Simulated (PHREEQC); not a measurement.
PHREEQC input (ion-association model, wateq4f.dat):

```
SOLUTION 1
  temp 25
  units mol/kgw
  pH 7 charge
  N(5) 0.24
  Cu(2) 0.12
  Cl 0.06
  B 0.029
END
```

Output:

```
Initial solution 1.

-----------------------------Solution composition------------------------------

	Elements           Molality       Moles

	B                 2.900e-02   2.900e-02
	Cl                6.000e-02   6.000e-02
	Cu(2)             1.200e-01   1.200e-01
	N(5)              2.400e-01   2.400e-01

----------------------------Description of solution----------------------------

                                       pH  =   1.335      Charge balance
                                       pe  =   4.000
                        Activity of water  =   0.991
                 Ionic strength (mol/kgw)  =   4.108e-01
                       Mass of water (kg)  =   1.000e+00
                 Total alkalinity (eq/kg)  =  -6.000e-02
                       Temperature (°C)  =  25.00
                  Electrical balance (eq)  =   5.434e-14
 Percent error, 100*(Cat-|An|)/(Cat+|An|)  =   0.00
                               Iterations  =  11
                                  Total H  = 1.111594e+02
                                  Total O  = 5.631322e+01

----------------------------Distribution of species----------------------------

                                               Log       Log       Log    mole V
   Species          Molality    Activity  Molality  Activity     Gamma  cm³/mol

   H+              6.000e-02   4.626e-02    -1.222    -1.335    -0.113      0.00
   OH-             3.309e-13   2.145e-13   -12.480   -12.668    -0.188     (0)
   H2O             5.551e+01   9.914e-01     1.744    -0.004     0.000     18.07
B             2.900e-02
   H3BO3           2.900e-02   3.188e-02    -1.538    -1.497     0.041     (0)
   H2BO3-          6.493e-10   3.965e-10    -9.188    -9.402    -0.214     (0)
Cl            6.000e-02
   Cl-             5.539e-02   3.642e-02    -1.257    -1.439    -0.182     (0)
   CuCl+           4.503e-03   2.992e-03    -2.347    -2.524    -0.177     (0)
   CuCl2           5.325e-05   5.853e-05    -4.274    -4.233     0.041     (0)
   CuCl3-          1.138e-08   7.565e-09    -7.944    -8.121    -0.177     (0)
   CuCl4-2         5.987e-12   1.381e-12   -11.223   -11.860    -0.637     (0)
Cu(2)         1.200e-01
   Cu+2            1.154e-01   3.052e-02    -0.938    -1.515    -0.578     (0)
   CuCl+           4.503e-03   2.992e-03    -2.347    -2.524    -0.177     (0)
   CuCl2           5.325e-05   5.853e-05    -4.274    -4.233     0.041     (0)
   CuCl3-          1.138e-08   7.565e-09    -7.944    -8.121    -0.177     (0)
   CuOH+           9.843e-09   6.541e-09    -8.007    -8.184    -0.177     (0)
   Cu2(OH)2+2      6.573e-11   1.872e-11   -10.182   -10.728    -0.545     (0)
   CuCl4-2         5.987e-12   1.381e-12   -11.223   -11.860    -0.637     (0)
   Cu(OH)2         2.664e-13   2.929e-13   -12.574   -12.533     0.041     (0)
   Cu(OH)3-        5.177e-25   3.782e-25   -24.286   -24.422    -0.136     (0)
   Cu(OH)4-2       5.678e-36   1.617e-36   -35.246   -35.791    -0.545     (0)
H(0)          2.757e-14
   H2              1.378e-14   1.515e-14   -13.861   -13.820     0.041     (0)
N(5)          2.400e-01
   NO3-            2.400e-01   1.513e-01    -0.620    -0.820    -0.200     (0)
O(0)          0.000e+00
   O2              0.000e+00   0.000e+00   -64.789   -64.748     0.041     (0)

------------------------------Saturation indices-------------------------------

  Phase               SI** log IAP   log K(298 K,   1 atm)

  Atacamite        -7.82     -0.48    7.34  Cu2(OH)3Cl
  Cu(OH)2          -7.49      1.15    8.64  Cu(OH)2
  Cu2(OH)3NO3      -9.10      0.14    9.24  Cu2(OH)3NO3
  H2(g)           -10.67    -13.82   -3.15  H2
  H2O(g)           -1.51     -0.00    1.51  H2O
  Melanothallite   -8.12     -4.39    3.73  CuCl2
  O2(g)           -61.86    -64.75   -2.89  O2
  Tenorite         -6.47      1.15    7.62  CuO

**For a gas, SI = log10(fugacity). Fugacity = pressure * phi / 1 atm.
  For ideal gases, phi = 1.
```

This is a speciation only: nothing precipitates in the calculation. Rows of some solids may be left out of the saturation table. The pe isn't typed and stays at its default of 4, so the indices of metals, sulfur and redox gases mean little.
